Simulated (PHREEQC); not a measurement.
Predominance of Fe at 40 °C: total Fe 2e-05 mol/kgw, Cl 0.00031, in an inert sodium salt; pH is set by adding NaOH or an inert acid, and the ionic strength runs from 0.0020 to 0.13 mol/kgw over the map. No CO2 enters from the air. The second axis is log10 of total F in mol/kgw; Fe is present as Fe(3), under 0.21 atm of O2. The run lets Hematite precipitate or redissolve, and no other solid.  Each point names the form that holds most of the Fe.

Model: ion-association model, wateq4f.dat, run in PHREEQC.

```
log total F | pH from 1 to 9 in steps of 0.67
  -2.6 | 3  4  1  1  1  1  1  1  1  1  1  1  1
 -3.02 | 3  1  1  1  1  1  1  1  1  1  1  1  1
 -3.43 | 3  1  1  1  1  1  1  1  1  1  1  1  1
 -3.85 | 2  1  1  1  1  1  1  1  1  1  1  1  1
 -4.27 | 2  1  1  1  1  1  1  1  1  1  1  1  1
 -4.68 | 2  1  1  1  1  1  1  1  1  1  1  1  1
  -5.1 | 2  1  1  1  1  1  1  1  1  1  1  1  1
 -5.52 | 2  1  1  1  1  1  1  1  1  1  1  1  1
 -5.93 | 2  1  1  1  1  1  1  1  1  1  1  1  1
 -6.35 | 2  1  1  1  1  1  1  1  1  1  1  1  1
 -6.77 | 2  1  1  1  1  1  1  1  1  1  1  1  1
 -7.18 | 2  1  1  1  1  1  1  1  1  1  1  1  1
  -7.6 | 2  1  1  1  1  1  1  1  1  1  1  1  1
```

Key: 1 = Hematite (solid), 2 = Fe+3, 3 = FeF+2, 4 = FeF2+.

Phases and species missing from the database can't appear, and slow reactions may keep a real system off this map. Away from 25 °C the constants follow the database's enthalpies or fits; those with neither stay at their 25 °C values. Fluoro complexes past AlF4- and FeF3 are missing from the database.
